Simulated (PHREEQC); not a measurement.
Part of a PHREEQC output (ion-association model, phreeqc.dat) (species under 1e-09 mol/kgw left out):

```
Initial solution 1.

-----------------------------Solution composition------------------------------

	Elements           Molality       Moles

	C(4)              3.370e-03   3.370e-03  Equilibrium with CO2(g)
	Cl                3.500e-02   3.500e-02
	Cu(2)             2.300e-03   2.300e-03
	N(5)              4.600e-03   4.600e-03
	Na                3.100e-02   3.100e-02

----------------------------Description of solution----------------------------

                                       pH  =   2.463      Charge balance
                                       pe  =   4.000
    Specific Conductance (µS/cm,  25°C)  = 5403
                        Density (g/cm³)  =   0.99878
                               Volume (L)  =   1.00376
                        Activity of water  =   0.999
                 Ionic strength (mol/kgw)  =   4.169e-02
                       Mass of water (kg)  =   1.000e+00
                 Total alkalinity (eq/kg)  =  -4.000e-03
                       Total CO2 (mol/kg)  =   3.370e-03
                       Temperature (°C)  =  25.00
                  Electrical balance (eq)  =   9.597e-16
 Percent error, 100*(Cat-|An|)/(Cat+|An|)  =   0.00
                               Iterations  =   8
                                  Total H  = 1.110164e+02
                                  Total O  = 5.552676e+01

----------------------------Distribution of species----------------------------

                                               Log       Log       Log    mole V
   Species          Molality    Activity  Molality  Activity     Gamma  cm³/mol

   H+              4.001e-03   3.445e-03    -2.398    -2.463    -0.065      0.00
   H2O             5.551e+01   9.986e-01     1.744    -0.001     0.000     18.07
C(4)          3.370e-03
   CO2             3.368e-03   3.401e-03    -2.473    -2.468     0.004     34.43
   HCO3-           5.228e-07   4.385e-07    -6.282    -6.358    -0.076     24.94
   CuHCO3+         2.927e-07   2.434e-07    -6.534    -6.614    -0.080     (0)
   (CO2)2          2.103e-07   2.123e-07    -6.677    -6.673     0.004     68.87
   NaHCO3          6.321e-09   6.382e-09    -8.199    -8.195     0.004      1.80
Cl            3.500e-02
   Cl-             3.489e-02   2.882e-02    -1.457    -1.540    -0.083     18.24
   CuCl+           1.038e-04   8.591e-05    -3.984    -4.066    -0.082      0.81
   CuCl2           1.317e-06   1.330e-06    -5.880    -5.876     0.004     31.02
Cu(2)         2.300e-03
   Cu+2            2.195e-03   1.107e-03    -2.659    -2.956    -0.297    -26.16
   CuCl+           1.038e-04   8.591e-05    -3.984    -4.066    -0.082      0.81
   CuCl2           1.317e-06   1.330e-06    -5.880    -5.876     0.004     31.02
   CuHCO3+         2.927e-07   2.434e-07    -6.534    -6.614    -0.080     (0)
   CuOH+           3.878e-09   3.210e-09    -8.411    -8.493    -0.082     (0)
N(5)          4.600e-03
   NO3-            4.600e-03   3.768e-03    -2.337    -2.424    -0.087     29.66
Na            3.100e-02
   Na+             3.100e-02   2.588e-02    -1.509    -1.587    -0.078     -1.24
   NaHCO3          6.321e-09   6.382e-09    -8.199    -8.195     0.004      1.80

------------------------------Saturation indices-------------------------------

  Phase               SI** log IAP   log K(298 K,   1 atm)

  CO2(g)           -1.00     -2.47   -1.47  CO2	 Pressure   0.1 atm, phi 0.999
  H2(g)           -12.97    -16.08   -3.10  H2
  H2O(g)           -1.50     -0.00    1.50  H2O
  Halite           -4.70     -3.13    1.57  NaCl
  O2(g)           -57.34    -60.23   -2.89  O2

**For a gas, SI = log10(fugacity). Fugacity = pressure * phi / 1 atm.
  For ideal gases, phi = 1.
```

### Question
What share of the Cu does its main species hold, and what mean charge does dissolved Cu carry?

### Answer
Cu+2 holds 95 % of the Cu; over all its species the charge per Cu is 1.95.

No solid was allowed to form. Rows of some solids may be left out of the saturation table. The pe isn't typed and stays at its default of 4, so the indices of metals, sulfur and redox gases mean little.
